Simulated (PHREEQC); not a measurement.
PHREEQC input (Pitzer model, pitzer.dat):

```
SOLUTION 1
  temp 69
  units mol/kgw
  pH 7 charge
  K 0.033
  C(4) 0.027
  Na 0.027
END
```

Output:

```
Initial solution 1.

-----------------------------Solution composition------------------------------

	Elements           Molality       Moles

	C(4)              2.700e-02   2.700e-02
	K                 3.300e-02   3.300e-02
	Na                2.700e-02   2.700e-02

----------------------------Description of solution----------------------------

                                       pH  =  10.667      Charge balance
                                       pe  =   4.000
    Specific Conductance (µS/cm,  69°C)  = 15520
                        Density (g/cm³)  =   0.98162
                               Volume (L)  =   1.02249
                        Activity of water  =   0.998
                 Ionic strength (mol/kgw)  =   8.381e-02
                       Mass of water (kg)  =   1.000e+00
                 Total alkalinity (eq/kg)  =   6.000e-02
                       Total CO2 (mol/kg)  =   2.700e-02
                       Temperature (°C)  =  69.00
                  Electrical balance (eq)  =  -2.443e-13
 Percent error, 100*(Cat-|An|)/(Cat+|An|)  =  -0.00
                               Iterations  =  13
                         Gamma iterations  =   3
                      Osmotic coefficient  =   0.87289
                         Density of water  =   0.97833
                                  Total H  = 1.110248e+02
                                  Total O  = 5.559641e+01

----------------------------Distribution of species----------------------------

                                                    MacInnes  MacInnes
                                MacInnes       Log       Log       Log    mole V
   Species          Molality    Activity  Molality  Activity     Gamma  cm³/mol

   OH-             9.195e-03   7.141e-03    -2.036    -2.146    -0.110     -3.75
   H+              3.022e-11   2.151e-11   -10.520   -10.667    -0.148      0.00
   H2O             5.551e+01   9.985e-01     1.744    -0.001     0.000     18.42
C(4)          2.700e-02
   CO3-2           2.381e-02   8.525e-03    -1.623    -2.069    -0.446     -2.42
   HCO3-           3.195e-03   2.527e-03    -2.496    -2.597    -0.102     26.24
   CO2             1.067e-07   1.075e-07    -6.972    -6.968     0.003     36.71
K             3.300e-02
   K+              3.300e-02   2.508e-02    -1.481    -1.601    -0.119     10.11
Na            2.700e-02
   Na+             2.700e-02   2.044e-02    -1.569    -1.689    -0.121      0.24

------------------------------Saturation indices-------------------------------

  Phase               SI** log IAP   log K(342 K,   1 atm)

  CO2(g)           -5.13     -6.97   -1.84  CO2
  H2O(g)           -0.53     -0.00    0.53  H2O
  Kalicinite       -4.40    -14.34   -9.94  KHCO3
  Nahcolite        -3.68    -14.43  -10.74  NaHCO3
  Natron           -4.63     -5.45   -0.82  Na2CO3:10H2O
  Trona            -8.49    -19.88  -11.38  Na3H(CO3)2:2H2O

**For a gas, SI = log10(fugacity). Fugacity = pressure * phi / 1 atm.
  For ideal gases, phi = 1.
```

Precipitation was switched off in this run. Constants without temperature data keep their 25 °C values here. Rows of some solids may be left out of the saturation table. The pe isn't typed and stays at its default of 4, so the indices of metals, sulfur and redox gases mean little. Solids whose constants lack an enthalpy keep their 25 °C log K in the table.
